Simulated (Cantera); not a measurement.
Charge: 1 mol CHF3, 0.65 mol HCl, 0.16 mol H2, equilibrated at 3.60 Pa.

Method: chemical equilibrium by Gibbs-energy minimisation in Cantera with the NASA 1993 tables (ideal gas, pure condensed phases). Candidate condensed phases: C, C6H6, C7H8, C8H18; 118 gas species. Gases not in the tables: C2F6 and larger saturated fluorocarbons. Equilibrium is a limit: real reactors are often held back by kinetics, nucleation or transport. All values below are at 1050 K.

Base state: HF 0.663, CF4 0.132, HCl 0.121, Cl2 0.0532, Cl 0.0304, CClF3 0.000674 (mole fractions); condensed: C(graphite).

Task: What changes in the equilibrium state with this change: H2 from 0.16 to 4.2 mol?

Result: 
| species | before | after |
|---|---|---|
| H2 | <1e-9 | 0.467 |
| HF | 0.663 | 0.438 |
| HCl | 0.121 | 0.0949 |
| CF4 | 0.132 | <1e-9 |
| Cl2 | 0.0532 | <1e-9 |
| Cl | 0.0304 | 1.71e-7 |
| CClF3 | 0.000674 | <1e-9 |
| C(graphite), mol | 0.666 | 1.000 |
